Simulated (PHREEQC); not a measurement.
PHREEQC input (ion-association model, wateq4f.dat):

```
SOLUTION 1
  temp 35
  units mol/kgw
  pH 7 charge
  S(6) 0.0052
  Ca 0.0052
  F 3.5e-05
  Na 0.110035
  Cl 0.11
END
```

Output (species under 1e-12 mol/kgw left out):

```
Initial solution 1.

-----------------------------Solution composition------------------------------

	Elements           Molality       Moles

	Ca                5.200e-03   5.200e-03
	Cl                1.100e-01   1.100e-01
	F                 3.500e-05   3.500e-05
	Na                1.100e-01   1.100e-01
	S(6)              5.200e-03   5.200e-03

----------------------------Description of solution----------------------------

                                       pH  =   6.863      Charge balance
                                       pe  =   4.000
                        Activity of water  =   0.996
                 Ionic strength (mol/kgw)  =   1.274e-01
                       Mass of water (kg)  =   1.000e+00
                 Total alkalinity (eq/kg)  =  -1.569e-18
                       Temperature (°C)  =  35.00
                  Electrical balance (eq)  =  -7.461e-13
 Percent error, 100*(Cat-|An|)/(Cat+|An|)  =  -0.00
                               Iterations  =   4
                                  Total H  = 1.110124e+02
                                  Total O  = 5.552702e+01

----------------------------Distribution of species----------------------------

                                               Log       Log       Log    mole V
   Species          Molality    Activity  Molality  Activity     Gamma  cm³/mol

   OH-             2.019e-07   1.493e-07    -6.695    -6.826    -0.131     (0)
   H+              1.686e-07   1.370e-07    -6.773    -6.863    -0.090      0.00
   H2O             5.551e+01   9.961e-01     1.744    -0.002     0.000     18.12
Ca            5.200e-03
   Ca+2            4.721e-03   1.693e-03    -2.326    -2.771    -0.445     (0)
   CaSO4           4.788e-04   4.931e-04    -3.320    -3.307     0.013     (0)
   CaF+            5.884e-07   4.542e-07    -6.230    -6.343    -0.112     (0)
   CaOH+           2.622e-09   2.042e-09    -8.581    -8.690    -0.109     (0)
   CaHSO4+         5.935e-10   4.537e-10    -9.227    -9.343    -0.117     (0)
Cl            1.100e-01
   Cl-             1.100e-01   8.168e-02    -0.959    -1.088    -0.129     (0)
F             3.500e-05
   F-              3.326e-05   2.459e-05    -4.478    -4.609    -0.131     (0)
   NaF             1.148e-06   1.182e-06    -5.940    -5.927     0.013     (0)
   CaF+            5.884e-07   4.542e-07    -6.230    -6.343    -0.112     (0)
   HF              5.896e-09   6.072e-09    -8.229    -8.217     0.013     (0)
Na            1.100e-01
   Na+             1.093e-01   8.358e-02    -0.962    -1.078    -0.116     (0)
   NaSO4-          7.710e-04   5.940e-04    -3.113    -3.226    -0.113     (0)
   NaF             1.148e-06   1.182e-06    -5.940    -5.927     0.013     (0)
S(6)          5.200e-03
   SO4-2           3.950e-03   1.334e-03    -2.403    -2.875    -0.472     (0)
   NaSO4-          7.710e-04   5.940e-04    -3.113    -3.226    -0.113     (0)
   CaSO4           4.788e-04   4.931e-04    -3.320    -3.307     0.013     (0)
   HSO4-           2.946e-08   2.229e-08    -7.531    -7.652    -0.121     (0)
   CaHSO4+         5.935e-10   4.537e-10    -9.227    -9.343    -0.117     (0)

------------------------------Saturation indices-------------------------------

  Phase               SI** log IAP   log K(308 K,   1 atm)

  Fluorite         -1.50    -11.99  -10.49  CaF2
  Gypsum           -1.06     -5.65   -4.59  CaSO4:2H2O
  H2(g)           -21.73    -24.92   -3.19  H2
  H2O(g)           -1.26     -0.00    1.26  H2O
  Halite           -3.77     -2.17    1.60  NaCl
  Mirabilite       -4.39     -5.05   -0.66  Na2SO4:10H2O
  O2(g)           -36.47    -39.42   -2.96  O2
  Portlandite     -11.11     10.95   22.06  Ca(OH)2
  Thenardite       -4.84     -5.03   -0.19  Na2SO4

**For a gas, SI = log10(fugacity). Fugacity = pressure * phi / 1 atm.
  For ideal gases, phi = 1.
```

Precipitation was switched off in this run. Rows of some solids may be left out of the saturation table. The pe isn't typed and stays at its default of 4, so the indices of metals, sulfur and redox gases mean little. Solids whose constants lack an enthalpy keep their 25 °C log K in the table.
